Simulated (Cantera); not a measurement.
## Ignition delay

Mixture: C2H4 : O2 : N2 = 1 : 4.29 : 29.1 (molar parts), at 22.0 bar, adiabatic and at constant volume. Ignition delay is the time to a rise of 400 K.

Computed with Cantera and GRI-Mech 3.0 (53 species, 325 reactions). GRI-Mech 3.0 was tuned for natural gas; its chemistry of ethylene as a main component is partial and can be far from experiment. The pressure lies above the range GRI-Mech 3.0 was tuned for (to about 10 atm).

| T0 (K) | delay (ms) |
|---|---|
| 1175 | 2.64 |
| 1275 | 0.293 |
| 1375 | 0.0411 |
| 1475 | 0.00824 |
| 1575 | 0.00333 |
| 1675 | 0.00191 |

```yaml
apparent activation energy between 1475 and 1675 K: 150 kJ/mol
```
